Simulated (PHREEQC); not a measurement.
PHREEQC input (ion-association model, wateq4f.dat):

```
SOLUTION 1
  temp 25
  units mmol/kgw
  pH 7 charge
  Cl 35.7
  S(6) 1.5
  Zn 1.5
  K 6.7
END
```

Output (species under 1e-08 mol/kgw left out):

```
Initial solution 1.

-----------------------------Solution composition------------------------------

	Elements           Molality       Moles

	Cl                3.570e-02   3.570e-02
	K                 6.700e-03   6.700e-03
	S(6)              1.500e-03   1.500e-03
	Zn                1.500e-03   1.500e-03

----------------------------Description of solution----------------------------

                                       pH  =   1.614      Charge balance
                                       pe  =   4.000
                        Activity of water  =   0.999
                 Ionic strength (mol/kgw)  =   3.966e-02
                       Mass of water (kg)  =   1.000e+00
                 Total alkalinity (eq/kg)  =  -2.900e-02
                       Temperature (°C)  =  25.00
                  Electrical balance (eq)  =  -2.349e-16
 Percent error, 100*(Cat-|An|)/(Cat+|An|)  =  -0.00
                               Iterations  =   9
                                  Total H  = 1.110414e+02
                                  Total O  = 5.551222e+01

----------------------------Distribution of species----------------------------

                                               Log       Log       Log    mole V
   Species          Molality    Activity  Molality  Activity     Gamma  cm³/mol

   H+              2.816e-02   2.431e-02    -1.550    -1.614    -0.064      0.00
   H2O             5.551e+01   9.988e-01     1.744    -0.001     0.000     18.07
Cl            3.570e-02
   Cl-             3.563e-02   2.949e-02    -1.448    -1.530    -0.082     (0)
   ZnCl+           6.745e-05   5.604e-05    -4.171    -4.252    -0.081     (0)
   ZnCl2           1.715e-06   1.731e-06    -5.766    -5.762     0.004     (0)
   ZnCl3-          6.894e-08   5.728e-08    -7.162    -7.242    -0.081     (0)
K             6.700e-03
   K+              6.686e-03   5.535e-03    -2.175    -2.257    -0.082     (0)
   KSO4-           1.367e-05   1.150e-05    -4.864    -4.939    -0.075     (0)
S(6)          1.500e-03
   HSO4-           8.370e-04   6.986e-04    -3.077    -3.156    -0.078     (0)
   SO4-2           6.004e-04   2.956e-04    -3.222    -3.529    -0.308     (0)
   ZnSO4           4.847e-05   4.892e-05    -4.315    -4.311     0.004     (0)
   KSO4-           1.367e-05   1.150e-05    -4.864    -4.939    -0.075     (0)
   Zn(SO4)2-2      2.425e-07   1.175e-07    -6.615    -6.930    -0.315     (0)
Zn            1.500e-03
   Zn+2            1.382e-03   7.059e-04    -2.859    -3.151    -0.292     (0)
   ZnCl+           6.745e-05   5.604e-05    -4.171    -4.252    -0.081     (0)
   ZnSO4           4.847e-05   4.892e-05    -4.315    -4.311     0.004     (0)
   ZnCl2           1.715e-06   1.731e-06    -5.766    -5.762     0.004     (0)
   Zn(SO4)2-2      2.425e-07   1.175e-07    -6.615    -6.930    -0.315     (0)
   ZnCl3-          6.894e-08   5.728e-08    -7.162    -7.242    -0.081     (0)

------------------------------Saturation indices-------------------------------

  Phase               SI** log IAP   log K(298 K,   1 atm)

  Bianchite        -4.92     -6.68   -1.76  ZnSO4:6H2O
  Goslarite        -4.72     -6.68   -1.96  ZnSO4:7H2O
  H2(g)           -11.23    -14.38   -3.15  H2
  H2O(g)           -1.51     -0.00    1.51  H2O
  O2(g)           -60.73    -63.62   -2.89  O2
  Zincite(c)      -11.06      0.08   11.14  ZnO
  Zincosite        -9.69     -6.68    3.01  ZnSO4
  Zn(OH)2-a       -12.37      0.08   12.45  Zn(OH)2
  Zn(OH)2-b       -11.67      0.08   11.75  Zn(OH)2
  Zn(OH)2-c       -12.12      0.08   12.20  Zn(OH)2
  Zn(OH)2-e       -11.42      0.08   11.50  Zn(OH)2
  Zn(OH)2-g       -11.63      0.08   11.71  Zn(OH)2
  Zn2(OH)2SO4     -14.10     -6.60    7.50  Zn2(OH)2SO4
  Zn2(OH)3Cl      -18.19     -2.99   15.20  Zn2(OH)3Cl
  Zn3O(SO4)2      -32.30    -13.28   19.02  ZnO:2ZnSO4
  Zn4(OH)6SO4     -34.85     -6.45   28.40  Zn4(OH)6SO4
  Zn5(OH)8Cl2     -44.41     -5.91   38.50  Zn5(OH)8Cl2
  ZnCl2           -13.24     -6.21    7.03  ZnCl2
  ZnMetal         -36.91    -11.15   25.76  Zn
  ZnO(a)          -11.23      0.08   11.31  ZnO
  ZnSO4:H2O        -6.11     -6.68   -0.57  ZnSO4:H2O

**For a gas, SI = log10(fugacity). Fugacity = pressure * phi / 1 atm.
  For ideal gases, phi = 1.
```

This is a speciation only: nothing precipitates in the calculation. Rows of some solids may be left out of the saturation table. The pe isn't typed and stays at its default of 4, so the indices of metals, sulfur and redox gases mean little.
